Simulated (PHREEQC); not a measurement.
0.2 g of hydrous ferric oxide (600 m²/g; 0.2 weak and 0.005 strong sites per Fe, Dzombak-Morel constants, diffuse double layer) in 1 kg of water with 0.001 mol/kgw of an inert sodium salt and 0.033 mmol/kgw CdCl2, at 25 °C; the pH is set by adding NaOH or the inert anion's acid. Oxygen is held at 0.21 atm. CO2 from the air is kept out. No solid was allowed to form.

Base run: PHREEQC, ion-association model, wateq4f.dat. Each further column changes one thing. The table gives surface charge σ (C/m²).

| pH | base | background salt from 0.001 to 0.0001 mol/kgw | oxide from 0.2 to 1 g/kgw |
|---|---|---|---|
| 4 | 0.122 | 0.080 | 0.131 |
| 4.75 | 0.066 | 0.035 | 0.069 |
| 5.5 | 0.033 | 0.016 | 0.034 |
| 6.25 | 0.015 | 0.007 | 0.015 |
| 7 | 0.007 | 0.003 | 0.006 |
| 7.75 | 0.002 | 0.001 | 0.002 |
| 8.5 | -0.001 | 0.000 | -0.002 |
| 9.25 | -0.005 | -0.002 | -0.006 |
| 10 | -0.014 | -0.007 | -0.016 |
